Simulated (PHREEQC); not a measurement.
0.61 mol of Quartz (SiO2) reacts with 1 kg of water at 80 °C by the database's rate law, with 0.37 m² per mol, salt factor 1. O2 is buffered at 0.21 atm. CO2 is held at log p = -0.5 (atm). Precipitation was switched off in this run.

Computed with PHREEQC (ion-association model, phreeqc.dat).

| time (s) | pH | dissolved Si (mol/kgw) | SI of Quartz |
|---|---|---|---|
| 1880000 | 4.37 | 2.45e-6 | -2.31 |
| 5620000 | 4.37 | 7.31e-6 | -1.84 |
| 7500000 | 4.37 | 9.72e-6 | -1.72 |
| 9380000 | 4.37 | 1.21e-5 | -1.62 |
| 1.31e7 | 4.37 | 1.69e-5 | -1.48 |
| 1.69e7 | 4.37 | 2.16e-5 | -1.37 |
| 1.88e7 | 4.37 | 2.39e-5 | -1.32 |
| 2.06e7 | 4.37 | 2.63e-5 | -1.28 |
| 2.44e7 | 4.37 | 3.09e-5 | -1.21 |
| 2.81e7 | 4.37 | 3.55e-5 | -1.15 |
| 3.00e7 | 4.37 | 3.78e-5 | -1.13 |

Species that the database lacks are ignored. Away from 25 °C the constants follow the database's enthalpies or fits; those with neither stay at their 25 °C values.
